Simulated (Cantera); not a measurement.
An adiabatic, constant-volume homogeneous reactor starts with CH₄ : C₂H₆ : O₂ : N₂ = 1 : 0.065 : 4.74 : 17.8 (molar parts), equivalence ratio 0.47, at 1550 K and 15000 Torr. Integrator tolerance rtol = 1e-08.

Model: GRI-Mech 3.0 (53 species, 325 reactions), integrated in Cantera. The pressure lies above the range GRI-Mech 3.0 was tuned for (to about 10 atm).

**Question.** What does this change do: N2 17.8 to 27 parts?

**Answer.** 
| quantity | before | after |
|---|---|---|
| time of steepest temperature rise | 25.0 µs | 33.7 µs |
| temperature at 0.300 s | 2659 K | 2415 K |
| equilibrium temperature | 2659 K | 2415 K |
| x(CH₄) at 0.300 s | <1e-12 (gas-phase equilibrium <1e-12) | <1e-12 (gas-phase equilibrium <1e-12) |
| x(C₂H₆) at 0.300 s | <1e-12 (gas-phase equilibrium <1e-12) | <1e-12 (gas-phase equilibrium <1e-12) |
| x(O₂) at 0.300 s | 0.0948 (gas-phase equilibrium 0.0948) | 0.0700 (gas-phase equilibrium 0.0700) |
| x(O) at 0.300 s | 0.00160 (gas-phase equilibrium 0.00160) | 0.000446 (gas-phase equilibrium 0.000446) |
| x(H₂O₂) at 0.300 s | 1.55e-6 (gas-phase equilibrium 1.55e-6) | 5.61e-7 (gas-phase equilibrium 5.61e-7) |
| x(CH₂CO) at 0.300 s | <1e-12 (gas-phase equilibrium <1e-12) | <1e-12 (gas-phase equilibrium <1e-12) |
| x(HCO) at 0.300 s | 1.65e-9 (gas-phase equilibrium 1.65e-9) | 1.08e-10 (gas-phase equilibrium 1.08e-10) |

**Question.** What does this change do: pressure from 15000 Torr to 760 Torr?

**Answer.** 
```tsv
quantity	before	after
time of steepest temperature rise	25.0 µs	0.182 ms
temperature at 0.300 s	2659 K	2570 K
equilibrium temperature	2659 K	2570 K
x(CH₄) at 0.300 s	<1e-12 (gas-phase equilibrium <1e-12)	<1e-12 (gas-phase equilibrium <1e-12)
x(C₂H₆) at 0.300 s	<1e-12 (gas-phase equilibrium <1e-12)	<1e-12 (gas-phase equilibrium <1e-12)
x(O₂) at 0.300 s	0.0948 (gas-phase equilibrium 0.0948)	0.0953 (gas-phase equilibrium 0.0953)
x(O) at 0.300 s	0.00160 (gas-phase equilibrium 0.00160)	0.00484 (gas-phase equilibrium 0.00484)
x(H₂O₂) at 0.300 s	1.55e-6 (gas-phase equilibrium 1.55e-6)	2.75e-7 (gas-phase equilibrium 2.75e-7)
x(CH₂CO) at 0.300 s	<1e-12 (gas-phase equilibrium <1e-12)	<1e-12 (gas-phase equilibrium <1e-12)
x(HCO) at 0.300 s	1.65e-9 (gas-phase equilibrium 1.65e-9)	1.32e-9 (gas-phase equilibrium 1.32e-9)
```
